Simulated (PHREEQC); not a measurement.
Part of a PHREEQC output (ion-association model, wateq4f.dat) (species under 1e-09 mol/kgw left out):

```
Initial solution 1.

-----------------------------Solution composition------------------------------

	Elements           Molality       Moles

	Al                4.800e-04   4.800e-04
	C(4)              8.400e-02   8.400e-02
	Cs                1.200e-03   1.200e-03
	K                 1.680e-01   1.680e-01
	Na                4.800e-04   4.800e-04

----------------------------Description of solution----------------------------

                                       pH  =  11.419      Charge balance
                                       pe  =   4.000
                        Activity of water  =   0.996
                 Ionic strength (mol/kgw)  =   2.508e-01
                       Mass of water (kg)  =   1.000e+00
                 Total alkalinity (eq/kg)  =   1.711e-01
                       Total CO2 (mol/kg)  =   8.400e-02
                       Temperature (°C)  =  25.00
                  Electrical balance (eq)  =  -1.276e-11
 Percent error, 100*(Cat-|An|)/(Cat+|An|)  =  -0.00
                               Iterations  =  11
                                  Total H  = 1.110207e+02
                                  Total O  = 5.576393e+01

----------------------------Distribution of species----------------------------

                                               Log       Log       Log    mole V
   Species          Molality    Activity  Molality  Activity     Gamma  cm³/mol

   OH-             3.796e-03   2.614e-03    -2.421    -2.583    -0.162     (0)
   H2O             5.551e+01   9.956e-01     1.744    -0.002     0.000     18.07
Al            4.800e-04
   Al(OH)4-        4.800e-04   3.424e-04    -3.319    -3.466    -0.147     (0)
C(4)          8.400e-02
   CO3-2           8.126e-02   2.338e-02    -1.090    -1.631    -0.541     (0)
   HCO3-           2.596e-03   1.901e-03    -2.586    -2.721    -0.135     (0)
   NaCO3-          1.455e-04   1.066e-04    -3.837    -3.972    -0.135     (0)
   NaHCO3          2.470e-07   2.617e-07    -6.607    -6.582     0.025     (0)
   CO2             1.545e-08   1.637e-08    -7.811    -7.786     0.025     (0)
Cs            1.200e-03
   Cs+             1.200e-03   8.859e-04    -2.921    -3.053    -0.132     (0)
K             1.680e-01
   K+              1.680e-01   1.167e-01    -0.775    -0.933    -0.158     (0)
Na            4.800e-04
   Na+             3.342e-04   2.448e-04    -3.476    -3.611    -0.135     (0)
   NaCO3-          1.455e-04   1.066e-04    -3.837    -3.972    -0.135     (0)
   NaHCO3          2.470e-07   2.617e-07    -6.607    -6.582     0.025     (0)

------------------------------Saturation indices-------------------------------

  Phase               SI** log IAP   log K(298 K,   1 atm)

  Al(OH)3(a)       -3.02      7.78   10.80  Al(OH)3
  Boehmite         -0.80      7.78    8.58  AlOOH
  CO2(g)           -6.32     -7.79   -1.47  CO2
  Diaspore          0.91      7.78    6.88  AlOOH
  Gibbsite         -0.33      7.78    8.11  Al(OH)3
  H2(g)           -30.84    -33.99   -3.15  H2
  H2O(g)           -1.51     -0.00    1.51  H2O
  Nahcolite        -5.78     -6.33   -0.55  NaHCO3
  Natron           -7.56     -8.87   -1.31  Na2CO3:10H2O
  O2(g)           -21.52    -24.41   -2.89  O2
  Thermonatrite    -8.98     -8.86    0.12  Na2CO3:H2O
  Trona           -14.39    -15.19   -0.80  NaHCO3:Na2CO3:2H2O

**For a gas, SI = log10(fugacity). Fugacity = pressure * phi / 1 atm.
  For ideal gases, phi = 1.
```

Problem. What share of the C does its main species hold, and what mean charge does dissolved C carry?

Solution. CO3-2 holds 97 % of the C; over all its species the charge per C is -1.97.

This is a speciation only: nothing precipitates in the calculation. Complexes and solids missing from the database can't appear. Rows of some solids may be left out of the saturation table. The pe isn't typed and stays at its default of 4, so the indices of metals, sulfur and redox gases mean little.
